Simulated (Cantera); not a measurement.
Standard-state values (1 bar) from the NASA 1993 polynomials, evaluated with Cantera. Values are per mole of reaction as written; species without (g) are pure solids or liquids, kept so even where they would boil at 1 bar. ZrN: taken at fixed stoichiometry.

4 NO2(g) + 3 Zr = 3 ZrO2(g) + 2 N2O(g), with ΔH° = -832.2 kJ and ΔS° = 183.9 J/K at 300 K.

Question: How far is the shortcut ΔG° ≈ ΔH°(300 K) − T·ΔS°(300 K) from the full temperature-dependent value at 2398, 2423, 2448, 2473, 2498, 2523, 2548, 2573, 2598, 2623 K?

Answer: 
| T (K) | shortcut (kJ) | full (kJ) | difference (kJ) | difference in log10 K | condensed phases |
|---|---|---|---|---|---|
| 2398 | -1273.2 | -1209.0 | -64.2 | 1.40 | Zr(l) |
| 2423 | -1277.8 | -1211.5 | -66.3 | 1.43 | Zr(l) |
| 2448 | -1282.4 | -1214.0 | -68.4 | 1.46 | Zr(l) |
| 2473 | -1287.0 | -1216.5 | -70.5 | 1.49 | Zr(l) |
| 2498 | -1291.6 | -1218.9 | -72.6 | 1.52 | Zr(l) |
| 2523 | -1296.2 | -1221.4 | -74.8 | 1.55 | Zr(l) |
| 2548 | -1300.8 | -1223.8 | -76.9 | 1.58 | Zr(l) |
| 2573 | -1305.4 | -1226.2 | -79.1 | 1.61 | Zr(l) |
| 2598 | -1310.0 | -1228.6 | -81.3 | 1.63 | Zr(l) |
| 2623 | -1314.6 | -1231.0 | -83.5 | 1.66 | Zr(l) |
The shortcut ignores heat capacities and the phase changes listed.
